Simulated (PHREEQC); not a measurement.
PHREEQC input (ion-association model, wateq4f.dat):

```
SOLUTION 1
  temp 85
  units mol/kgw
  pH 7 charge
  Cl 0.029
  S(6) 0.0041
  Mn(2) 0.0009
  Ni 0.0032
END
```

Output (species under 1e-08 mol/kgw left out):

```
Initial solution 1.

-----------------------------Solution composition------------------------------

	Elements           Molality       Moles

	Cl                2.900e-02   2.900e-02
	Mn(2)             9.000e-04   9.000e-04
	Ni                3.200e-03   3.200e-03
	S(6)              4.100e-03   4.100e-03

----------------------------Description of solution----------------------------

                                       pH  =   1.661      Charge balance
                                       pe  =   4.000
                        Activity of water  =   0.999
                 Ionic strength (mol/kgw)  =   3.778e-02
                       Mass of water (kg)  =   1.000e+00
                 Total alkalinity (eq/kg)  =  -2.900e-02
                       Temperature (°C)  =  85.00
                  Electrical balance (eq)  =  -3.881e-13
 Percent error, 100*(Cat-|An|)/(Cat+|An|)  =  -0.00
                               Iterations  =   9
                                  Total H  = 1.110414e+02
                                  Total O  = 5.552262e+01

----------------------------Distribution of species----------------------------

                                               Log       Log       Log    mole V
   Species          Molality    Activity  Molality  Activity     Gamma  cm³/mol

   H+              2.565e-02   2.181e-02    -1.591    -1.661    -0.071      0.00
   H2O             5.551e+01   9.989e-01     1.744    -0.000     0.000     18.60
Cl            2.900e-02
   Cl-             2.885e-02   2.341e-02    -1.540    -1.631    -0.091     (0)
   NiCl+           9.601e-05   7.849e-05    -4.018    -4.105    -0.088     (0)
   MnCl+           4.454e-05   3.666e-05    -4.351    -4.436    -0.084     (0)
   NiCl2           6.613e-06   6.671e-06    -5.180    -5.176     0.004     (0)
   MnCl2           3.714e-07   3.746e-07    -6.430    -6.426     0.004     (0)
Mn(2)         9.000e-04
   Mn+2            8.071e-04   3.845e-04    -3.093    -3.415    -0.322     (0)
   MnSO4           4.802e-05   4.843e-05    -4.319    -4.315     0.004     (0)
   MnCl+           4.454e-05   3.666e-05    -4.351    -4.436    -0.084     (0)
   MnCl2           3.714e-07   3.746e-07    -6.430    -6.426     0.004     (0)
Ni            3.200e-03
   Ni+2            2.989e-03   1.335e-03    -2.524    -2.875    -0.350     (0)
   NiSO4           1.083e-04   1.093e-04    -3.965    -3.961     0.004     (0)
   NiCl+           9.601e-05   7.849e-05    -4.018    -4.105    -0.088     (0)
   NiCl2           6.613e-06   6.671e-06    -5.180    -5.176     0.004     (0)
S(6)          4.100e-03
   HSO4-           3.347e-03   2.741e-03    -2.475    -2.562    -0.087     (0)
   SO4-2           5.970e-04   2.732e-04    -3.224    -3.564    -0.340     (0)
   NiSO4           1.083e-04   1.093e-04    -3.965    -3.961     0.004     (0)
   MnSO4           4.802e-05   4.843e-05    -4.319    -4.315     0.004     (0)

------------------------------Saturation indices-------------------------------

  Phase               SI** log IAP   log K(358 K,   1 atm)

  Birnessite      -32.37     11.23   43.60  MnO2
  Bunsenite        -9.07      0.45    9.51  NiO
  H2(g)           -11.32    -14.69   -3.37  H2
  H2O(g)           -0.22     -0.00    0.22  H2O
  Hausmannite     -37.63     11.04   48.67  Mn3O4
  Manganite       -19.77      5.57   25.34  MnOOH
  MnCl2:4H2O      -11.52     -6.68    4.84  MnCl2:4H2O
  MnSO4            -7.75     -6.98    0.77  MnSO4
  Morenosite       -4.44     -6.44   -2.00  NiSO4:7H2O
  Ni(OH)2         -14.09      0.45   14.54  Ni(OH)2
  Ni4(OH)6SO4     -37.10     -5.10   32.00  Ni4(OH)6SO4
  Nsutite         -31.33     11.23   42.56  MnO2
  O2(g)           -43.77    -46.88   -3.11  O2
  Pyrochroite     -15.29     -0.09   15.20  Mn(OH)2
  Pyrolusite      -22.16     11.23   33.38  MnO2
  Retgersite       -4.54     -6.44   -1.90  NiSO4:6H2O

**For a gas, SI = log10(fugacity). Fugacity = pressure * phi / 1 atm.
  For ideal gases, phi = 1.
```

This is a speciation only: nothing precipitates in the calculation. Complexes and solids missing from the database can't appear. At this temperature some constants are extrapolated from 25 °C, and those without enthalpy data are left unchanged. Rows of some solids may be left out of the saturation table. The pe isn't typed and stays at its default of 4, so the indices of metals, sulfur and redox gases mean little. Solids whose constants lack an enthalpy keep their 25 °C log K in the table.
